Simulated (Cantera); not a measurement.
**Equilibrium for carbon deposition, reforming and gasification: C + CO2 + N2**

Charge: 1 mol C, 1.3 mol CO2, 2.7 mol N2, at 40.0 mbar.

Cantera equilibrium calculation (NASA polynomials, part measured and part estimated; ideal gas, pure solids and liquids). Candidate condensed phases: C; 24 gas species. Equilibrium is a limit: real reactors are often held back by kinetics, nucleation or transport.

```csv
T (K),x N2,x CO,x CO2,n C(graphite)
748,0.640,0.103,0.256,0.782
798,0.604,0.210,0.186,0.531
848,0.562,0.336,0.103,0.194
898,0.540,0.400,0.0600,0
948,0.540,0.400,0.0600,0
998,0.540,0.400,0.0600,0
1048,0.540,0.400,0.0600,0
1098,0.540,0.400,0.0600,0
1148,0.540,0.400,0.0600,0
1198,0.540,0.400,0.0600,0
```
x: gas mole fraction; n: condensed amount in mol.

From 748 K to 848 K the condensed part is C(graphite). From 898 K to 1198 K nothing is condensed. The main C-bearing gas is CO2 at 748 K and CO at 1198 K.
